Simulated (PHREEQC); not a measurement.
Part of a PHREEQC output (ion-association model, wateq4f.dat) (species under 1e-09 mol/kgw left out):

```
Initial solution 1.

-----------------------------Solution composition------------------------------

	Elements           Molality       Moles

	Ag                2.400e-02   2.400e-02
	Br                6.700e-05   6.700e-05
	Cu(2)             5.100e-04   5.100e-04
	K                 6.700e-05   6.700e-05
	N(5)              1.020e-03   1.020e-03
	S(6)              1.200e-02   1.200e-02

----------------------------Description of solution----------------------------

                                       pH  =   5.398      Charge balance
                                       pe  =   4.000
                        Activity of water  =   0.999
                 Ionic strength (mol/kgw)  =   3.160e-02
                       Mass of water (kg)  =   1.000e+00
                 Total alkalinity (eq/kg)  =   1.759e-18
                       Temperature (°C)  =  65.00
                  Electrical balance (eq)  =  -1.388e-17
 Percent error, 100*(Cat-|An|)/(Cat+|An|)  =  -0.00
                               Iterations  =   7
                                  Total H  = 1.110125e+02
                                  Total O  = 5.555729e+01

----------------------------Distribution of species----------------------------

                                               Log       Log       Log    mole V
   Species          Molality    Activity  Molality  Activity     Gamma  cm³/mol

   H+              4.638e-06   4.004e-06    -5.334    -5.398    -0.064      0.00
   OH-             3.622e-08   3.004e-08    -7.441    -7.522    -0.081     (0)
   H2O             5.551e+01   9.994e-01     1.744    -0.000     0.000     18.37
Ag            2.400e-02
   Ag+             2.135e-02   1.784e-02    -1.671    -1.749    -0.078     (0)
   AgSO4-          2.572e-03   2.149e-03    -2.590    -2.668    -0.078     (0)
   AgBr            6.670e-05   6.719e-05    -4.176    -4.173     0.003     (0)
   AgNO3           7.593e-06   7.648e-06    -5.120    -5.116     0.003     (0)
   AgBr2-          1.911e-08   1.597e-08    -7.719    -7.797    -0.078     (0)
   AgOH            4.421e-09   4.453e-09    -8.354    -8.351     0.003     (0)
Br            6.700e-05
   AgBr            6.670e-05   6.719e-05    -4.176    -4.173     0.003     (0)
   Br-             2.594e-07   2.167e-07    -6.586    -6.664    -0.078     (0)
   AgBr2-          1.911e-08   1.597e-08    -7.719    -7.797    -0.078     (0)
Cu(2)         5.100e-04
   Cu+2            3.105e-04   1.596e-04    -3.508    -3.797    -0.289     (0)
   CuSO4           1.894e-04   1.907e-04    -3.723    -3.720     0.003     (0)
   Cu2(OH)2+2      4.728e-06   2.304e-06    -5.325    -5.638    -0.312     (0)
   CuOH+           4.781e-07   3.984e-07    -6.320    -6.400    -0.079     (0)
   Cu(OH)2         2.063e-07   2.078e-07    -6.686    -6.682     0.003     (0)
K             6.700e-05
   K+              6.328e-05   5.255e-05    -4.199    -4.279    -0.081     (0)
   KSO4-           3.719e-06   3.135e-06    -5.430    -5.504    -0.074     (0)
N(5)          1.020e-03
   NO3-            1.012e-03   8.359e-04    -2.995    -3.078    -0.083     (0)
   AgNO3           7.593e-06   7.648e-06    -5.120    -5.116     0.003     (0)
S(6)          1.200e-02
   SO4-2           9.229e-03   4.588e-03    -2.035    -2.338    -0.304     (0)
   AgSO4-          2.572e-03   2.149e-03    -2.590    -2.668    -0.078     (0)
   CuSO4           1.894e-04   1.907e-04    -3.723    -3.720     0.003     (0)
   HSO4-           5.750e-06   4.812e-06    -5.240    -5.318    -0.077     (0)
   KSO4-           3.719e-06   3.135e-06    -5.430    -5.504    -0.074     (0)

------------------------------Saturation indices-------------------------------

  Phase               SI** log IAP   log K(338 K,   1 atm)

  Ag2O             -4.38      7.30   11.68  Ag2O
  AgMetal           5.57     -5.75  -11.32  Ag
  Antlerite        -0.43      7.86    8.29  Cu3(OH)4SO4
  Brochantite      -0.48     14.86   15.34  Cu4(OH)6SO4
  Bromyrite         2.11     -8.41  -10.52  AgBr
  Chalcanthite     -3.62     -6.14   -2.52  CuSO4:5H2O
  Cu(OH)2          -0.32      7.00    7.32  Cu(OH)2
  Cu2(OH)3NO3      -2.22      5.52    7.74  Cu2(OH)3NO3
  CuOCuSO4         -7.58      0.86    8.45  CuO:CuSO4
  CuSO4            -7.57     -6.14    1.44  CuSO4
  H2(g)           -18.80    -22.10   -3.30  H2
  H2O(g)           -0.60     -0.00    0.60  H2O
  Langite           1.50     14.86   13.36  Cu4(OH)6SO4:H2O
  O2(g)           -33.73    -36.80   -3.08  O2
  Tenorite          0.70      7.00    6.30  CuO

**For a gas, SI = log10(fugacity). Fugacity = pressure * phi / 1 atm.
  For ideal gases, phi = 1.
```

### Question
What share of the S does its main species hold, and what mean charge does dissolved S carry?

### Answer
SO4-2 holds 77 % of the S; over all its species the charge per S is -1.75.

No solid was allowed to form. The solution is supersaturated, for example in Bromyrite, Tenorite (slow to form), so a real one may precipitate; this is no full list. At this temperature some constants are extrapolated from 25 °C, and those without enthalpy data are left unchanged. Rows of some solids may be left out of the saturation table. The pe isn't typed and stays at its default of 4, so the indices of metals, sulfur and redox gases mean little. Solids whose constants lack an enthalpy keep their 25 °C log K in the table.
